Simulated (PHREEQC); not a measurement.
NaHS is added in steps, without added water, to 1 kg of water holding 0.12 mol/kgw HF and 0.00011 mol/kgw (NH4)2SiF6, at 20 °C. The system is closed to oxygen. CO2 from the air is kept out. Solids allowed: Chalcedony. Others were left out.

Base run: PHREEQC, ion-association model, wateq4f.dat. Each further column changes one thing. The table gives pH.

```tsv
NaHS added (mol)	base	diluted 10-fold with water	HF replaced by NaHF2 at the same molality	no solid may form
0	2.08	2.59	3.15	2.08
0.01125	2.35	(withheld)	(withheld)	2.35
0.0225	2.57	6.88	3.32	2.57
0.0375	2.82	7.25	3.44	2.82
0.04875	2.98	(withheld)	3.53	2.98
0.06	3.14	(withheld)	3.64	3.14
0.07125	3.30	7.59	3.76	3.30
0.0825	3.48	7.66	3.91	3.48
0.0975	3.77	7.74	(withheld)	3.77
0.1087	4.12	7.78	(withheld)	4.12
0.12	5.01	(withheld)	5.17	5.01
```

**Question.** Fill in the missing entries.

**Answer.** 
- 0.01125, diluted 10-fold with water: 4.30
- 0.01125, HF replaced by NaHF2 at the same molality: 3.23
- 0.04875, diluted 10-fold with water: 7.40
- 0.06, diluted 10-fold with water: 7.51
- 0.0975, HF replaced by NaHF2 at the same molality: 4.17
- 0.1087, HF replaced by NaHF2 at the same molality: 4.49
- 0.12, diluted 10-fold with water: 7.83

The polysulfide entries of wateq4f.dat were taken out for this run. wateq4f.dat counts part of the HF as a dimer, H2F2, which phreeqc.dat doesn't know; its constant is uncertain. SiF6-2 is the database's only silicon fluoride.
